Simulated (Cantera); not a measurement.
Cantera run, input and output.

```python
import numpy as np
import cantera as ct

gas = ct.Solution("gri30.yaml")
gas.TPX = 1100, 1000000, {'C2H4': 1, 'O2': 6.67, 'N2': 25.1}
reactor = ct.IdealGasReactor(gas, energy="on", clone=False)
net = ct.ReactorNet([reactor])
net.rtol, net.atol = 1e-08, 1e-16
show = ['C2H4', 'O2', 'CH2CO', 'CH4', 'NO', 'NO2', 'N2O']
times = np.geomspace(3e-06, 0.3, 15)

steps = ct.SolutionArray(gas, extra=["t"])
rows = []
print(f"{'t/s':>10s}{'T/K':>9s}{'P/Pa':>11s}" + "".join(f"{s:>11s}" for s in show))
for t in times:
    while net.time < t:
        t_next = net.step()
        steps.append(gas.state, t=t_next)
    rows.append([np.interp(t, steps.t, y) for y in (steps.T, steps.P, *steps(*show).X.T)])
    print(f"{t:10.3e}{rows[-1][0]:9.1f}{rows[-1][1]:11.4g}" + "".join(f"{x:11.3e}" for x in rows[-1][2:]))
rate = np.gradient(steps.T, steps.t)
print("integrator steps:", len(steps.t))
if steps.T.max() > steps.T[0] + 200:
    print(f"time of steepest temperature rise: {steps.t[rate.argmax()]:.4e} s")
gas.TPX = 1100, 1000000, {'C2H4': 1, 'O2': 6.67, 'N2': 25.1}
gas.equilibrate("UV")
print(f"equilibrium (UV): T = {gas.T:.1f} K  " + "  ".join(f"{s} {gas[s].X[0]:.3e}" for s in show))
```

Output:

```
       t/s      T/K       P/Pa       C2H4         O2      CH2CO        CH4         NO        NO2        N2O
 3.000e-06   1100.0      1e+06  3.052e-02  2.035e-01  1.016e-14  2.319e-16  1.649e-26  3.276e-34  2.278e-17
 6.828e-06   1100.0      1e+06  3.052e-02  2.035e-01  3.089e-14  1.423e-15  4.481e-26  2.097e-33  5.184e-17
 1.554e-05   1100.0      1e+06  3.052e-02  2.035e-01  8.358e-14  8.168e-15  1.159e-25  1.284e-32  1.180e-16
 3.536e-05   1100.0      1e+06  3.052e-02  2.035e-01  2.253e-13  4.312e-14  3.062e-25  7.654e-32  2.688e-16
 8.048e-05   1100.0      1e+06  3.052e-02  2.035e-01  6.532e-13  2.169e-13  8.766e-25  4.924e-31  6.131e-16
 1.832e-04   1100.0      1e+06  3.052e-02  2.035e-01  2.077e-12  1.010e-12  2.764e-24  3.579e-30  1.403e-15
 4.168e-04   1100.0      1e+06  3.052e-02  2.035e-01  7.036e-12  4.287e-12  9.334e-24  3.334e-29  3.255e-15
 9.487e-04   1100.0      1e+06  3.052e-02  2.035e-01  2.455e-11  1.668e-11  3.271e-23  4.308e-28  7.866e-15
 2.159e-03   1100.0      1e+06  3.052e-02  2.035e-01  1.045e-10  7.475e-11  1.412e-22  1.025e-26  2.199e-14
 4.914e-03   1100.0      1e+06  3.052e-02  2.035e-01  9.817e-10  7.197e-10  1.348e-21  1.098e-24  1.184e-13
 1.118e-02   2431.6  2.215e+06  9.174e-26  1.110e-01  1.369e-17  6.951e-17  2.786e-04  9.094e-07  3.503e-06
 2.545e-02   2400.0  2.185e+06  4.590e-30  1.050e-01  6.963e-22  7.143e-20  1.246e-02  4.077e-05  3.369e-06
 5.792e-02   2397.9  2.183e+06  4.359e-30  1.046e-01  6.674e-22  6.936e-20  1.325e-02  4.333e-05  3.368e-06
 1.318e-01   2397.9  2.183e+06  4.358e-30  1.046e-01  6.673e-22  6.936e-20  1.325e-02  4.333e-05  3.368e-06
 3.000e-01   2397.9  2.183e+06  4.358e-30  1.046e-01  6.673e-22  6.936e-20  1.325e-02  4.333e-05  3.368e-06
integrator steps: 2038
time of steepest temperature rise: 1.1083e-02 s
equilibrium (UV): T = 2397.9 K  C2H4 5.737e-30  O2 1.046e-01  CH2CO 1.032e-21  CH4 1.032e-19  NO 1.325e-02  NO2 4.333e-05  N2O 3.368e-06
```

Cantera simulation using GRI-Mech 3.0 (53 species, 325 reactions); the numbers are that mechanism's predictions, not measurements. GRI-Mech 3.0 was tuned for natural gas; its chemistry of ethylene as a main component is partial and can be far from experiment.
